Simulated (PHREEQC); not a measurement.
PHREEQC input (Pitzer model, pitzer.dat):

```
SOLUTION 1
  temp 25
  units mol/kgw
  pH 7 charge
  Na 0.4
END
```

Output (species under 1e-08 mol/kgw left out):

```
Initial solution 1.

-----------------------------Solution composition------------------------------

	Elements           Molality       Moles

	Na                4.000e-01   4.000e-01

----------------------------Description of solution----------------------------

                                       pH  =  13.444      Charge balance
                                       pe  =   4.000
    Specific Conductance (µS/cm,  25°C)  = 72575
                        Density (g/cm³)  =   1.01454
                               Volume (L)  =   1.00144
                        Activity of water  =   0.987
                 Ionic strength (mol/kgw)  =   4.000e-01
                       Mass of water (kg)  =   1.000e+00
                 Total alkalinity (eq/kg)  =   4.000e-01
                       Temperature (°C)  =  25.00
                  Electrical balance (eq)  =   9.507e-13
 Percent error, 100*(Cat-|An|)/(Cat+|An|)  =   0.00
                               Iterations  =  15
                         Gamma iterations  =   3
                      Osmotic coefficient  =   0.92307
                         Density of water  =   0.99704
                                  Total H  = 1.114124e+02
                                  Total O  = 5.590622e+01

----------------------------Distribution of species----------------------------

                                                    MacInnes  MacInnes
                                MacInnes       Log       Log       Log    mole V
   Species          Molality    Activity  Molality  Activity     Gamma  cm³/mol

   OH-             4.000e-01   2.775e-01    -0.398    -0.557    -0.159     -3.11
   H2O             5.551e+01   9.868e-01     1.744    -0.006     0.000     18.07
Na            4.000e-01
   Na+             4.000e-01   2.780e-01    -0.398    -0.556    -0.158     -0.72

------------------------------Saturation indices-------------------------------

  Phase               SI** log IAP   log K(298 K,   1 atm)

  H2O(g)           -1.51     -0.01    1.50  H2O

**For a gas, SI = log10(fugacity). Fugacity = pressure * phi / 1 atm.
  For ideal gases, phi = 1.
```

Precipitation was switched off in this run. Complexes and solids missing from the database can't appear. Rows of some solids may be left out of the saturation table. The pe isn't typed and stays at its default of 4, so the indices of metals, sulfur and redox gases mean little.
